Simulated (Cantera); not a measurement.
Feed: 1 mol SiC, 0.027 mol CO2, 2.2 mol N2, held at 1800 °C and 0.920 bar.

Cantera equilibrium calculation (NASA polynomials, part measured and part estimated; ideal gas, pure solids and liquids). Equilibrium is a limit: real reactors are often held back by kinetics, nucleation or transport.

```
species            before    after
----------------  -------  -------
N2                  0.976     1.00
CO                 0.0180  6.47e-9
SiO               0.00596    <1e-9
Si                4.24e-5    <1e-9
SiC(s), mol         0.986        0
C(graphite), mol        0     1.03
Si2N2O(s), mol          0   0.0540
Si3N4(s), mol           0    0.297
```
Gas species are given as mole fractions.

Task: Which change was made?
(A) pressure from 0.920 bar to 1.80e-6 bar
(B) CO2 from 0.027 to 0.63 mol
(C) CO2 from 0.027 to 0.013 mol
(D) temperature from 1800 °C to 827 °C

Result: D, temperature from 1800 °C to 827 °C. N2 is the only nitrogen source here; it is nearly inert below about 1500 K, so the nitride shown seldom forms there in practice. Mutual solubility and eutectic melting of coexisting phases are not modelled
